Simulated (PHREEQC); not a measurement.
## Metal-bearing waste water

A solution holds 3.4 mmol/kgw NiSO4, 11 mmol/kgw CuCl2 and 0.079 mmol/kgw NaH2PO4, at 25 °C. Closed to the air; pH follows from the charge balance.

The numbers come from PHREEQC with the ion-association model, wateq4f.dat.

Task: Give the saturation index SI = log(IAP/K) of Tenorite (CuO), Atacamite (Cu2(OH)3Cl), Cu3(PO4)2:3H2O (Cu3(PO4)2:3H2O), Brochantite (Cu4(OH)6SO4), Ni(OH)2 (Ni(OH)2), Morenosite (NiSO4:7H2O), before anything precipitates. Which could form?

Result: Tenorite -0.36; Atacamite +0.65; Cu3(PO4)2:3H2O -0.14; Brochantite +1.14; Ni(OH)2 -4.07; Morenosite -3.47. Supersaturated: Atacamite, Brochantite. (pH 4.79.)

H3PO4, which wateq4f.dat lacks, is added to it with the constant of phreeqc.dat. The database has no phosphate complexes of Cu, Ni.
